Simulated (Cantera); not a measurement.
Cantera run, input and output.

```python
import numpy as np
import cantera as ct

gas = ct.Solution("gri30.yaml")
gas.TPX = 950, 500000, {'C2H6': 0.014, 'O2': 0.0076, 'N2': 1}
reactor = ct.IdealGasConstPressureReactor(gas, energy="off", clone=False)
net = ct.ReactorNet([reactor])
net.rtol, net.atol = 1e-08, 1e-18
show = ['C2H6', 'O2', 'NO', 'C2H2', 'CH2O', 'CH2CO', 'OH']
times = np.geomspace(1e-05, 2, 12)

steps = ct.SolutionArray(gas, extra=["t"])
rows = []
print(f"{'t/s':>10s}{'T/K':>9s}{'P/Pa':>11s}" + "".join(f"{s:>11s}" for s in show))
for t in times:
    while net.time < t:
        t_next = net.step()
        steps.append(gas.state, t=t_next)
    rows.append([np.interp(t, steps.t, y) for y in (steps.T, steps.P, *steps(*show).X.T)])
    print(f"{t:10.3e}{rows[-1][0]:9.1f}{rows[-1][1]:11.4g}" + "".join(f"{x:11.3e}" for x in rows[-1][2:]))
rate = np.gradient(steps.T, steps.t)
print("integrator steps:", len(steps.t))
if steps.T.max() > steps.T[0] + 200:
    print(f"time of steepest temperature rise: {steps.t[rate.argmax()]:.4e} s")
gas.TPX = 950, 500000, {'C2H6': 0.014, 'O2': 0.0076, 'N2': 1}
gas.equilibrate("TP")
print(f"equilibrium (TP): T = {gas.T:.1f} K  " + "  ".join(f"{s} {gas[s].X[0]:.3e}" for s in show))
```

Result:

```
       t/s      T/K       P/Pa       C2H6         O2         NO       C2H2       CH2O      CH2CO         OH
 1.000e-05    950.0      5e+05  1.370e-02  7.439e-03  1.143e-29  4.003e-25  3.991e-15  4.458e-26  2.272e-16
 3.033e-05    950.0      5e+05  1.370e-02  7.439e-03  1.379e-28  2.740e-23  3.597e-14  2.171e-23  7.323e-16
 9.201e-05    950.0      5e+05  1.370e-02  7.439e-03  1.893e-27  1.682e-21  3.109e-13  5.447e-21  2.262e-15
 2.791e-04    950.0      5e+05  1.370e-02  7.439e-03  1.934e-26  7.951e-20  2.416e-12  5.691e-19  5.595e-15
 8.465e-04    950.0      5e+05  1.370e-02  7.439e-03  1.316e-25  2.383e-18  1.515e-11  2.372e-17  9.855e-15
 2.568e-03    950.0      5e+05  1.370e-02  7.439e-03  5.916e-25  3.845e-17  7.662e-11  4.148e-16  1.432e-14
 7.789e-03    950.0      5e+05  1.370e-02  7.439e-03  2.550e-24  4.277e-16  4.061e-10  4.666e-15  3.010e-14
 2.363e-02    950.0      5e+05  1.370e-02  7.439e-03  2.529e-23  4.367e-15  2.619e-09  4.818e-14  1.553e-13
 7.166e-02    950.0      5e+05  1.370e-02  7.439e-03  7.251e-22  6.054e-14  1.836e-08  7.291e-13  1.242e-12
 2.174e-01    950.0      5e+05  1.370e-02  7.437e-03  1.476e-20  3.016e-12  1.173e-07  4.499e-11  7.955e-12
 6.594e-01    950.0      5e+05  1.365e-02  7.414e-03  2.159e-19  4.999e-10  5.898e-07  8.297e-09  4.465e-11
 2.000e+00    950.0      5e+05  1.213e-02  6.693e-03  1.877e-17  4.361e-07  6.561e-06  7.622e-06  1.092e-09
integrator steps: 694
equilibrium (TP): T = 950.0 K  C2H6 1.070e-06  O2 8.130e-29  NO 3.826e-19  C2H2 1.581e-08  CH2O 6.428e-10  CH2CO 2.129e-10  OH 5.071e-17
```

Model: GRI-Mech 3.0 (53 species, 325 reactions), integrated in Cantera. GRI-Mech 3.0 stops at C3 and has no aromatics, soot or wall deposition, so with more carbon than oxygen in the feed, carbon stays in small species such as C2H2 where larger ones or solid carbon would form. Below about 1000 K GRI-Mech 3.0 lacks low-temperature oxidation paths.
